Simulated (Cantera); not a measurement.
**Dilute partial oxidation**

A perfectly stirred reactor is fed with 0.679 % C₂H₄, 0.826 % O₂, 98.4 % N₂, 0.128 % H₂, equivalence ratio 2.5, at 100000 Pa; it is held at 1375 K, and followed from long to short residence time.

Cantera simulation using GRI-Mech 3.0 (53 species, 325 reactions); the numbers are that mechanism's predictions, not measurements. GRI-Mech 3.0 was tuned for natural gas; its chemistry of ethylene as a main component is partial and can be far from experiment.

```tsv
τ (s)	x C₂H₄	x O₂	x CH₄	x C₂H	x CH₃	x HCO
6.1	6.22e-5	0.000110	0.000475	8.60e-10	4.15e-6	1.17e-10
1.0	0.000123	0.000239	0.000388	2.33e-9	8.31e-6	5.99e-10
0.17	0.000249	0.000491	0.000347	6.05e-9	1.65e-5	3.65e-9
0.027	0.000533	0.00103	0.000353	1.52e-8	3.27e-5	2.69e-8
0.0045	0.00116	0.00211	0.000386	3.39e-8	6.11e-5	1.81e-7
0.00074	0.00255	0.00416	0.000348	6.39e-8	0.000103	9.20e-7
0.00012	0.00482	0.00673	0.000143	5.90e-8	0.000123	2.37e-6
```
x: mole fraction; the columns are a selection and need not sum to one.
